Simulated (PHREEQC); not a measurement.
Predominance of Cd at 25 °C: total Cd 0.0005 mol/kgw, in an inert sodium salt; pH is set by adding NaOH or an inert acid, and the ionic strength runs from 0.10 to 0.53 mol/kgw over the map. No CO2 enters from the air. The second axis is log10 of total C(4) in mol/kgw; Cd is present as Cd, under 0.21 atm of O2. Only these solids could form: Cd(OH)2, Otavite.  Each point names the form that holds most of the Cd.

All values are PHREEQC results (ion-association model, wateq4f.dat), not measurements.

```
log total C(4) | pH from 1 to 9 in steps of 0.5
    -1 | aaaaaaaabbbbbbbbb
  -1.5 | aaaaaaaaabbbbbbbb
    -2 | aaaaaaaaabbbbbbbb
  -2.5 | aaaaaaaaaabbbbbbb
    -3 | aaaaaaaaaabbbbbbb
  -3.5 | aaaaaaaaaaaabbbbb
    -4 | aaaaaaaaaaaaaaaac
  -4.5 | aaaaaaaaaaaaaaaac
    -5 | aaaaaaaaaaaaaaaac
  -5.5 | aaaaaaaaaaaaaaaac
    -6 | aaaaaaaaaaaaaaaac
  -6.5 | aaaaaaaaaaaaaaaac
    -7 | aaaaaaaaaaaaaaaac
```

Key: a = Cd+2, b = Otavite (solid), c = Cd(OH)2 (solid).

Phases and species missing from the database can't appear, and slow reactions may keep a real system off this map.
